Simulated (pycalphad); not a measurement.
Computed with pycalphad from the COST 507 light-alloy database (1999), at 1 atm. These are 1990s assessments: newer ones move some temperatures and phases. Kinetics are ignored, which matters at the lower temperatures.

Problem. How does the equilibrium phase assembly of Ti-9.86Si (at.%) change on cooling from 2327 °C to 227 °C?

Solution. 
```json
[
 {"T (°C)": "1458.1", "phases above": "LIQUID", "phases below": "BCC_A2 + LIQUID"},
 {"T (°C)": "1339.8", "phases above": "BCC_A2 + LIQUID", "phases below": "BCC_A2 + SI3TI5"},
 {"T (°C)": "1170.1", "phases above": "BCC_A2 + SI3TI5", "phases below": "BCC_A2 + SITI3"},
 {"T (°C)": "866.3", "phases above": "BCC_A2 + SITI3", "phases below": "HCP_A3 + SITI3"}
]
```
Changes were sought between steps of 50 K, so a narrower field can be missed.

Database names, with the compositions (at.%) that they take in these runs: SI3TI5: Ti 64 Si 36; SITI3: Ti 75 Si 25. BCC_A2 is bcc; HCP_A3 is hcp.
